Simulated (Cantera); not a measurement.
**Thermodynamics of carbothermic reduction, feed Cu2O + CO + N2 + C**

Input: 1 mol Cu2O, 0.8 mol CO, 11 mol N2, 2.8 mol C, held at 330000 Pa.

Cantera equilibrium calculation (NASA polynomials, part measured and part estimated; ideal gas, pure solids and liquids). Candidate condensed phases: C, Cu, CuO, Cu2O; 27 gas species. Equilibrium is a limit: real reactors are often held back by kinetics, nucleation or transport.

```
T (°C)   x N2   x CO      x Cu     x Cu2   x C2N2      x CN    x CO2      x C3  n C(graphite)  n Cu(l)
------  -----  -----  --------  --------  -------  --------  -------  --------  -------------  -------
1300    0.859  0.141   8.03e-6   4.93e-9  9.53e-9  2.36e-10  2.34e-5    <1e-12           1.80     2.00
1375    0.859  0.141   2.39e-5   2.22e-8  2.83e-8   1.08e-9  1.33e-5    <1e-12           1.80     2.00
1450    0.859  0.141   6.47e-5   8.74e-8  7.63e-8   4.30e-9  7.90e-6    <1e-12           1.80     2.00
1525    0.859  0.141  0.000160   3.05e-7  1.90e-7   1.53e-8  4.93e-6    <1e-12           1.80     2.00
1600    0.859  0.141  0.000369   9.56e-7  4.38e-7   4.90e-8  3.20e-6    <1e-12           1.80     2.00
1675    0.859  0.141  0.000794   2.73e-6  9.47e-7   1.43e-7  2.15e-6  2.25e-12           1.80     1.99
1750    0.858  0.140   0.00161   7.20e-6  1.93e-6   3.87e-7  1.49e-6  1.47e-11           1.80     1.98
1825    0.857  0.140   0.00310   1.76e-5  3.75e-6   9.73e-7  1.06e-6  8.36e-11           1.80     1.96
1900    0.854  0.140   0.00571   4.03e-5  6.93e-6   2.29e-6  7.75e-7  4.21e-10           1.80     1.93
1975    0.851  0.139    0.0101   8.71e-5  1.23e-5   5.09e-6  5.75e-7   1.89e-9           1.80     1.87
2050    0.845  0.138    0.0171  0.000178  2.09e-5   1.07e-5  4.34e-7   7.72e-9           1.80     1.77
2125    0.835  0.137    0.0280  0.000348  3.43e-5   2.14e-5  3.30e-7   2.87e-8           1.80     1.62
2200    0.821  0.134    0.0444  0.000650  5.41e-5   4.10e-5  2.53e-7   9.85e-8           1.80     1.39
2275    0.799  0.131    0.0687   0.00117  8.23e-5   7.50e-5  1.93e-7   3.13e-7           1.80     1.02
```
x: gas mole fraction; n: condensed amount in mol.

From 1300 °C to 2275 °C the condensed part is C(graphite) + Cu(l). The main Cu-bearing gas is Cu throughout.
